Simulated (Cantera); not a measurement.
A freely propagating, adiabatic, planar premixed flame of C2H4 : O2 : N2 = 1 : 2.73 : 10.3 (molar parts), equivalence ratio 1.1, unburnt at 700 K and 0.602 atm; mixture-averaged transport, grid criteria slope 0.08 and curve 0.16, no radiation.

Model: GRI-Mech 3.0 (53 species, 325 reactions), integrated in Cantera. GRI-Mech 3.0 was tuned for natural gas; its chemistry of ethylene as a main component is partial and can be far from experiment. Burning velocities carry a grid error of a few per cent, more on coarse grids.

x: mole fraction of selected species; z is measured from the peak of heat release.

```csv
z (mm),T (K),u (m/s),x C2H4,x O2,x O,x C2H2,x H,x CH2CO
-1.08,700,3.82,0.0713,0.195,<1e-8,<1e-8,<1e-8,<1e-8
-0.723,700,3.82,0.0712,0.194,<1e-8,(withheld),<1e-8,(withheld)
-0.542,701,3.83,0.0711,0.194,<1e-8,(withheld),(withheld),(withheld)
-0.362,709,3.89,0.0707,0.193,2.35e-7,5.37e-6,9.22e-7,4.20e-6
-0.181,916,5.11,0.0614,0.174,2.78e-5,0.000349,0.000246,0.000532
-0.0904,1316,7.50,0.0385,0.135,0.000326,0.00194,0.00188,0.00295
0,1739,10.1,0.0116,0.0878,0.00144,0.00392,0.00563,0.00344
0.0904,1991,11.7,0.00126,0.0545,0.00393,0.00166,0.0103,0.00115
0.181,2072,12.2,5.50e-5,0.0379,0.00713,0.000172,0.0141,0.000169
0.362,2105,12.4,4.18e-8,0.0271,0.00962,3.54e-7,0.0180,1.25e-6
0.723,2139,12.5,<1e-8,0.0227,0.00983,<1e-8,0.0195,<1e-8
1.45,2181,12.7,<1e-8,0.0208,0.00911,<1e-8,0.0183,<1e-8
2.89,2241,13.0,<1e-8,0.0192,0.00782,<1e-8,0.0153,<1e-8
```

### Question
Complete the blanks.

### Answer

- -0.723, x C2H2: 4.14e-8
- -0.723, x CH2CO: 1.74e-8
- -0.542, x C2H2: 3.24e-7
- -0.542, x H: 1.52e-8
- -0.542, x CH2CO: 1.72e-7
